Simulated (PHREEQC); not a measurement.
TMAH is added in steps, without added water, to 1 kg of water holding 0.086 mol HCl, 0.00047 mol NiCl2 and 0.0082 mol MgCl2, at 25 °C. Oxygen is held at 0.21 atm. The system is closed to CO2. The run lets Brucite, Ni(OH)2 precipitate or redissolve, and no other solid.

Base run: PHREEQC, ion-association model, wateq4f.dat. Each further column changes one thing. The table gives Ni+2 (mol/kgw).

| TMAH added (mol) | base | diluted 5-fold with water | MgCl2 left out | no solid may form |
|---|---|---|---|---|
| 0 | 0.000423 | 9.12e-5 | 0.000428 | 0.000423 |
| 0.011 | 0.000423 | 9.12e-5 | 0.000428 | 0.000423 |
| 0.022 | 0.000423 | 8.29e-12 | 0.000428 | 0.000423 |
| 0.033 | 0.000423 | 1.16e-13 | 0.000428 | 0.000423 |
| 0.044 | 0.000423 | 3.67e-14 | 0.000427 | 0.000423 |
| 0.055 | 0.000423 | 1.87e-14 | 0.000427 | 0.000423 |
| 0.066 | 0.000423 | 1.17e-14 | 0.000427 | 0.000423 |
| 0.077 | 0.000423 | 0 | 0.000427 | 0.000423 |
| 0.088 | 7.65e-9 | 0 | 2.45e-11 | 7.11e-6 |
| 0.099 | 2.20e-9 | 0 | 2.01e-13 | 5.01e-9 |
| 0.11 | 6.93e-13 | 0 | 5.78e-14 | 4.85e-10 |

(CH3)4N+ isn't in the database: it is added as a free cation with an ion size of 4 Å. The database's Ni(OH)2 is the aged solid; a fresh precipitate is more soluble. In at least one series the solution becomes supersaturated in solids that the run did not let form, among them Brucite, Ni(OH)2. Solids allowed in the column 'MgCl2 left out': Ni(OH)2.
